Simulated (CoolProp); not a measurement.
The fluid at 298.15 K and 0.0748 MPa expands adiabatically to 0.00513 MPa with isentropic efficiency 1. The same conditions are run with several fluids, on thermodynamics alone (safety and materials aside).

Model: reference Helmholtz-energy equation of state of each fluid (R123: Younglove 1994; n-butane: Bücker 2006; sulfur hexafluoride: Guder 2009; 1-butene: Lemmon 2005), in CoolProp.

```json
[
 {"fluid": "R123", "work (kJ/kg)": "38.1", "final temperature (K)": "238.7", "final phase": "___", "final density (kg/m³)": "0.402"},
 {"fluid": "n-butane", "work (kJ/kg)": "100", "final temperature (K)": "231.9", "final phase": "gas", "final density (kg/m³)": "___"},
 {"fluid": "sulfur hexafluoride", "work (kJ/kg)": "40.2", "final temperature (K)": "231.1", "final phase": "gas", "final density (kg/m³)": "___"},
 {"fluid": "1-butene", "work (kJ/kg)": "102", "final temperature (K)": "222.0", "final phase": "gas", "final density (kg/m³)": "0.157"}
]
```

Problem. Fill in the missing entries.

Solution. 
- R123, final phase: two-phase, vapour fraction 0.988
- n-butane, final density (kg/m³): 0.155
- sulfur hexafluoride, final density (kg/m³): 0.390
